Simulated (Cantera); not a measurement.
## Dilute partial oxidation

An isothermal, constant-pressure homogeneous reactor starts with C2H6 : O2 : N2 = 0.0026 : 0.0027 : 1 (molar parts), equivalence ratio 3.4, at 1575 K and 1.00 atm.

Detailed kinetics in Cantera: GRI-Mech 3.0 (53 species, 325 reactions).

| t (s) | x C2H6 | x O2 | x CH2 | x HO2 | x HCN | x C2H |
|---|---|---|---|---|---|---|
| 2.00e-6 | 0.00258 | 0.00269 | 9.34e-11 | 2.84e-10 | <1e-12 | <1e-12 |
| 8.25e-6 | 0.00254 | 0.00269 | 6.08e-9 | 7.10e-9 | <1e-12 | <1e-12 |
| 3.40e-5 | 0.00238 | 0.00268 | 3.40e-7 | 2.09e-7 | 7.87e-10 | 3.30e-12 |
| 0.000140 | 0.00119 | 0.00253 | 2.16e-6 | 7.81e-7 | 3.18e-7 | 1.48e-8 |
| 0.000579 | 1.11e-5 | 0.00139 | 4.44e-6 | 4.50e-7 | 4.95e-6 | 2.25e-7 |
| 0.00239 | 1.57e-6 | 0.000193 | 7.12e-7 | 3.37e-8 | 2.07e-5 | 5.28e-8 |
| 0.00985 | 4.05e-7 | 4.51e-5 | 5.72e-8 | 5.45e-9 | 2.28e-5 | 1.09e-8 |
| 0.0406 | 7.98e-8 | 9.42e-6 | 6.91e-9 | 7.15e-10 | 2.30e-5 | 3.59e-9 |
| 0.168 | 3.22e-8 | 5.51e-7 | 2.03e-9 | 3.17e-11 | 2.30e-5 | 2.14e-9 |
| 0.691 | 2.66e-8 | 3.02e-11 | 1.71e-9 | <1e-12 | 2.30e-5 | 2.02e-9 |
| 2.85 | 1.98e-8 | 1.47e-12 | 1.45e-9 | <1e-12 | 2.30e-5 | 1.89e-9 |
| 11.8 | 1.25e-8 | 1.02e-12 | 1.05e-9 | <1e-12 | 2.24e-5 | 1.50e-9 |
| 48.5 | 4.58e-9 | <1e-12 | 5.27e-10 | <1e-12 | 2.14e-5 | 8.26e-10 |
| 200 | 7.47e-10 | <1e-12 | 1.80e-10 | <1e-12 | 1.88e-5 | 2.80e-10 |
x: mole fraction; the columns are a selection and need not sum to one.

Equilibrium at this temperature and pressure: C2H6 <1e-12, O2 <1e-12, CH2 <1e-12, HO2 <1e-12, HCN 5.14e-8, C2H <1e-12 (gas phase only).
